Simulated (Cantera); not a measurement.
Cantera run:

```python
import numpy as np
import cantera as ct

gas_names = """
    O O3
""".split()
cond_names = """
    V2O5(s) V2O5(L) VO(s) VO(L) V2O3(s) V2O3(L) V(cr) V(L)
""".split()


# ... load() reads the species with a 1 bar reference pressure and builds the phases ...
species = {s.name: s for s in load("nasa_gas.yaml", gas_names) + load("nasa_condensed.yaml", cond_names)}
# Each term lists the table entries of one substance; the one whose range holds T is used.
reactions = {
    'V2O5 + 4 VO = 3 V2O3':
        [(-1, ['V2O5(s)', 'V2O5(L)']), (-4, ['VO(s)', 'VO(L)']), (3, ['V2O3(s)', 'V2O3(L)'])],
    'VO = O(g) + V':
        [(-1, ['VO(s)', 'VO(L)']), (1, ['O']), (1, ['V(cr)', 'V(L)'])],
    '3 O(g) + 2 VO = V2O5':
        [(-3, ['O']), (-2, ['VO(s)', 'VO(L)']), (1, ['V2O5(s)', 'V2O5(L)'])],
    '3 VO = 3 V + O3(g)':
        [(-3, ['VO(s)', 'VO(L)']), (3, ['V(cr)', 'V(L)']), (1, ['O3'])],
}


def pick(names, T):
    return next(species[n] for n in names if species[n].thermo.min_temp <= T <= species[n].thermo.max_temp)


results = []
for label, terms in reactions.items():
    print(label)
    print("     T/K   dH/kJ  dS/(J/K)   dG/kJ   log10 K")
    for T in [300, 1025, 1125, 1225, 1325, 1425, 1525, 1625, 1725, 1825, 1925]:
        used = [(nu, pick(names, T)) for nu, names in terms]
        dH = sum(nu * s.thermo.h(T) for nu, s in used) / 1e6
        dS = sum(nu * s.thermo.s(T) for nu, s in used) / 1e3
        dG = dH - T * dS / 1e3
        logK = -dG * 1e6 / (ct.gas_constant * T * np.log(10))
        results.append((label, T, dH, dS, dG, logK, [s.name for _, s in used]))
        print(f"{T:8g} {dH:8.1f} {dS:8.1f} {dG:8.1f} {logK:8.2f}")
```

Output:

```
V2O5 + 4 VO = 3 V2O3
     T/K   dH/kJ  dS/(J/K)   dG/kJ   log10 K
     300   -378.6      7.7   -380.9    66.33
    1025   -446.2    -63.2   -381.4    19.44
    1125   -447.9    -64.8   -375.0    17.41
    1225   -449.4    -66.1   -368.4    15.71
    1325   -450.6    -67.0   -361.8    14.26
    1425   -451.5    -67.7   -355.0    13.01
    1525   -452.1    -68.1   -348.3    11.93
    1625   -452.4    -68.3   -341.4    10.97
    1725   -452.2    -68.2   -334.6    10.13
    1825   -451.7    -67.9   -327.8     9.38
    1925   -450.8    -67.4   -321.0     8.71
VO = O(g) + V
     T/K   dH/kJ  dS/(J/K)   dG/kJ   log10 K
     300    681.0    150.9    635.7  -110.68
    1025    677.0    145.6    527.8   -26.90
    1125    676.0    144.6    513.3   -23.83
    1225    674.9    143.7    498.9   -21.27
    1325    673.8    142.8    484.6   -19.10
    1425    672.6    141.9    470.3   -17.24
    1525    671.3    141.1    456.2   -15.62
    1625    670.0    140.3    442.1   -14.21
    1725    668.7    139.5    428.1   -12.96
    1825    667.3    138.7    414.2   -11.85
    1925    665.9    138.0    400.4   -10.86
3 O(g) + 2 VO = V2O5
     T/K   dH/kJ  dS/(J/K)   dG/kJ   log10 K
     300  -1434.6   -430.9  -1305.3   227.28
    1025  -1372.7   -370.1   -993.3    50.62
    1125  -1372.2   -369.7   -956.3    44.40
    1225  -1372.1   -369.6   -919.4    39.20
    1325  -1372.2   -369.7   -882.4    34.79
    1425  -1372.7   -370.0   -845.4    30.99
    1525  -1373.4   -370.5   -808.4    27.69
    1625  -1374.5   -371.2   -771.3    24.79
    1725  -1375.9   -372.0   -734.1    22.23
    1825  -1377.5   -373.0   -696.9    19.95
    1925  -1379.5   -374.0   -659.5    17.90
3 VO = 3 V + O3(g)
     T/K   dH/kJ  dS/(J/K)   dG/kJ   log10 K
     300   1437.1    208.5   1374.6  -239.33
    1025   1415.8    173.9   1237.6   -63.07
    1125   1412.1    170.4   1220.4   -56.66
    1225   1408.1    167.0   1203.5   -51.32
    1325   1404.1    163.8   1187.0   -46.79
    1425   1399.9    160.8   1170.8   -42.91
    1525   1395.7    158.0   1154.8   -39.55
    1625   1391.5    155.3   1139.2   -36.62
    1725   1387.4    152.9   1123.8   -34.03
    1825   1383.4    150.6   1108.6   -31.73
    1925   1379.6    148.5   1093.6   -29.68
```

Source: NASA polynomial tables (part measured, part estimated), evaluated in Cantera. VO: taken at fixed stoichiometry. Condensed species are held in their standard states even where they would react or evaporate.
